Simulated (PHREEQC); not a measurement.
A solution holds 0.5 mol/kgw NaHS, 0.0033 mol/kgw NaHCO3 and 2.5e-05 mol/kgw NaAsO2, at 45 °C. Closed to the air; pH follows from the charge balance.

All values are PHREEQC results (ion-association model, wateq4f.dat), not measurements.

### Question
The ionic strength comes out as 0.503 mol/kgw. What activity coefficients do CO3-2, AsS(OH)(HS)-, NaCO3-, HS-, HCO3- get?

### Answer
CO3-2 0.22, AsS(OH)(HS)- 0.67, NaCO3- 0.68, HS- 0.62, HCO3- 0.68.

Precipitation was switched off in this run. Species that the database lacks are ignored. Constants without temperature data keep their 25 °C values here. The polysulfide entries of wateq4f.dat were taken out for this run.
